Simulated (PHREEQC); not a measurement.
PHREEQC input (Pitzer model, pitzer.dat):

```
SOLUTION 1
  temp 25
  units mol/kgw
  pH 7 charge
  Cl 3.2
  Mg 1.99
  S(6) 0.39
SOLUTION 2
  temp 25
  units mol/kgw
  pH 7 charge
  Ca 8.5e-05
  K 0.012
END
SELECTED_OUTPUT 1
  -reset false
  -pH true
  -pe true
  -ionic_strength true
  -water true
  -totals Ca Cl K Mg S
  -molalities H+ K+ Mg+2 Ca+2 Cl- SO4-2 OH- HSO4- MgOH+
  -equilibrium_phases Arcanite Bischofite Brucite Carnallite Epsomite Gypsum Anhydrite Hexahydrite Kainite Kieserite
    Leonite Misenite Polyhalite Portlandite Schoenite Sylvite Syngenite MgCl2_4H2O
PRINT
  -reset false
MIX 1
  1 1
  2 0
EQUILIBRIUM_PHASES 1
  Arcanite 0 0
  Bischofite 0 0
  Brucite 0 0
  Carnallite 0 0
  Epsomite 0 0
  Gypsum 0 0
  Anhydrite 0 0
  Hexahydrite 0 0
  Kainite 0 0
  Kieserite 0 0
  Leonite 0 0
  Misenite 0 0
  Polyhalite 0 0
  Portlandite 0 0
  Schoenite 0 0
  Sylvite 0 0
  Syngenite 0 0
  MgCl2_4H2O 0 0
END
# ... the last block is repeated for the other 20 points of share of solution B
```

Selected output (columns that matter, 21 of 21 rows; share of solution B added in front):

```
share of solution B	pH	mu	Ca	Cl	K	Mg	S	m_H+	m_K+	m_Mg+2	m_Ca+2	m_Cl-	m_SO4-2	Brucite
0	5.4934	6.36	0	3.2	0	1.99	0.39	8.9521e-07	0	1.99	0	3.2	0.39	0
0.05	8.121	6.0414	4.25e-06	3.04	0.0006	1.8905	0.3705	2.3471e-09	0.0006	1.8899	4.25e-06	3.04	0.3705	0
0.1	8.4158	5.723	8.5e-06	2.88	0.0012	1.7909	0.351	1.3217e-09	0.0012	1.7899	8.5e-06	2.88	0.351	0.00011331
0.15	8.4593	5.4047	1.275e-05	2.72	0.0018	1.691	0.3315	1.3257e-09	0.0018	1.6902	1.275e-05	2.72	0.3315	0.00046122
0.2	8.5027	5.0865	1.7e-05	2.56	0.0024	1.5912	0.312	1.3277e-09	0.0024	1.5904	1.7e-05	2.56	0.312	0.00080565
0.25	8.546	4.7682	2.125e-05	2.4	0.003	1.4914	0.2925	1.3275e-09	0.003	1.4906	2.125e-05	2.4	0.2925	0.0011468
0.3	8.5893	4.4499	2.55e-05	2.24	0.0036	1.3915	0.273	1.3249e-09	0.0036	1.3909	2.55e-05	2.24	0.273	0.001485
0.35	8.6328	4.1317	2.975e-05	2.08	0.0042	1.2917	0.2535	1.3194e-09	0.0042	1.2911	2.975e-05	2.08	0.2535	0.0018204
0.4	8.6763	3.8134	3.4e-05	1.92	0.0048	1.1918	0.234	1.3106e-09	0.0048	1.1913	3.4e-05	1.92	0.234	0.0021533
0.45	8.7202	3.4951	3.825e-05	1.76	0.0054	1.092	0.2145	1.2982e-09	0.0054	1.0915	3.825e-05	1.76	0.2145	0.0024838
0.5	8.7644	3.1768	4.25e-05	1.6	0.006	0.99219	0.195	1.2814e-09	0.006	0.99176	4.25e-05	1.6	0.195	0.0028121
0.55	8.8092	2.8586	4.675e-05	1.44	0.0066	0.89236	0.1755	1.2595e-09	0.0066	0.89198	4.675e-05	1.44	0.1755	0.0031384
0.6	8.8549	2.5403	5.1e-05	1.28	0.0072	0.79254	0.156	1.2314e-09	0.0072	0.7922	5.1e-05	1.28	0.156	0.003463
0.65	8.9021	2.222	5.525e-05	1.12	0.0078	0.69271	0.1365	1.196e-09	0.0078	0.69241	5.525e-05	1.12	0.1365	0.0037859
0.7	8.9512	1.9037	5.95e-05	0.96	0.0084	0.59289	0.117	1.1512e-09	0.0084	0.59263	5.95e-05	0.96	0.117	0.0041075
0.75	9.0037	1.5854	6.375e-05	0.8	0.009	0.49307	0.0975	1.0946e-09	0.009	0.49284	6.375e-05	0.8	0.0975	0.0044278
0.8	9.0612	1.2672	6.8e-05	0.64	0.0096	0.39325	0.078	1.0221e-09	0.0096	0.39305	6.8e-05	0.64	0.078	0.0047472
0.85	9.1277	0.94887	7.225e-05	0.48	0.0102	0.29343	0.0585	9.272e-10	0.0102	0.29326	7.225e-05	0.48	0.0585	0.0050661
0.9	9.2117	0.63059	7.65e-05	0.32	0.0108	0.19361	0.039	7.9716e-10	0.0108	0.19347	7.65e-05	0.32	0.039	0.0053851
0.95	9.3418	0.31231	8.075e-05	0.16	0.0114	0.093794	0.0195	5.9893e-10	0.0114	0.093686	8.075e-05	0.16	0.0195	0.0057063
1	12.033	0.012255	8.5e-05	0	0.012	0	0	1.0466e-12	0.012	0	8.5e-05	0	0	0
```

Complexes and solids missing from the database can't appear. In brines, pH and single-ion activities rest on the MacInnes convention.
